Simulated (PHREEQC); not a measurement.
# Hard or scaling water (model solution)

Dissolve 10 mmol/kgw MgCl2, 0.43 mmol/kgw Na2HPO4 and 8.6 mmol/kgw KCl at 20 °C. Closed to the air; pH follows from the charge balance.

Equilibrium calculation in PHREEQC: ion-association model, wateq4f.dat.

Each row changes one thing in this solution. Precipitation was switched off in this run.

```csv
case,pH,ionic strength (mol/kgw),HPO4-2 (mol/kgw),H2PO4- (mol/kgw),SI of Halite (NaCl)
as made,7.70,0.0388,0.000137,2.68e-5,-6.34
KCl left out,7.69,0.0302,0.000127,2.67e-5,-6.48
KCl replaced by HCl at the same molality,2.16,0.0388,3.24e-9,0.000220,-6.34
KCl replaced by KI at the same molality,7.70,0.0388,0.000137,2.68e-5,-6.49
diluted 2-fold with water,7.80,0.0195,8.48e-5,1.49e-5,-6.90
temperature from 20 to 65 °C,7.29,0.0386,8.56e-5,3.25e-5,-6.44
Na2HPO4 from 0.00043 to 0.00086 mol/kgw,7.71,0.0390,0.000280,5.34e-5,-6.04
MgCl2 left out,8.91,0.00987,0.000418,6.33e-6,-6.79
```

H3PO4, which wateq4f.dat lacks, is added to it with the constant of phreeqc.dat. Away from 25 °C the constants follow the database's enthalpies or fits; those with neither stay at their 25 °C values.
